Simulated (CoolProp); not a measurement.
A single-stage vapour-compression cycle with the fluid: evaporating at 305.15 K (dew point), condensing at 368.15 K (bubble point), superheat 2 K, subcooling 5 K, compressor efficiency 0.85, no pressure losses. The same conditions are run with several fluids, on thermodynamics alone (safety and materials aside).

Computed with CoolProp (reference Helmholtz-energy equation of state of each fluid (R142b: Lemmon 2006; isopentane: Lemmon 2006; R21: Platzer 1990; R124: de Vries 1995; chloromethane (R40): Thol 2014; R1336mzz(Z): McLinden 2020)). The equations of Platzer and Polt are older, rougher fits.

```csv
fluid,cooling COP,pressure ratio,discharge temperature (K),refrigerating effect (kJ/kg),volumetric capacity (kJ/m³)
R142b,2.88,4.52,374.8,116,2120
isopentane,2.97,5.54,368.1,199,691
R21,3.33,5.20,398.5,…,…
R124,2.54,…,…,71.4,…
chloromethane (R40),3.14,…,421.0,265,4190
R1336mzz(Z),…,6.53,368.1,91.5,594
```

Fill in the missing entries.


- R21, refrigerating effect (kJ/kg): 163
- R21, volumetric capacity (kJ/m³): 1610
- R124, pressure ratio: 4.56
- R124, discharge temperature (K): 370.5
- R124, volumetric capacity (kJ/m³): 2050
- chloromethane (R40), pressure ratio: 4.20
- R1336mzz(Z), cooling COP: 2.87

The compression ends wet for: isopentane; R1336mzz(Z).
